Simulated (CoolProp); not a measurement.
Vapour-liquid equilibrium of R125 (1) + CF3OCH3 (HFE-143m) (2) at 255.4 K; x and y are mole fractions of (1).

Computed with CoolProp (multi-fluid Helmholtz-energy mixture model, Lemmon 2005 and Akasaka 2012; pair parameters Bell 2016).

Problem. Give the bubble pressure and the first vapour's composition at x = 0.05, 0.45, 0.75. Is there an azeotrope?

Solution. x = 0.05: 0.1401 MPa, y = 0.115; x = 0.45: 0.2305 MPa, y = 0.680; x = 0.75: 0.3038 MPa, y = 0.887. No azeotrope shows between x = 0.05 and 0.95.

Pair parameters are fitted to limited data, so mixtures are less certain than the pure fluids.
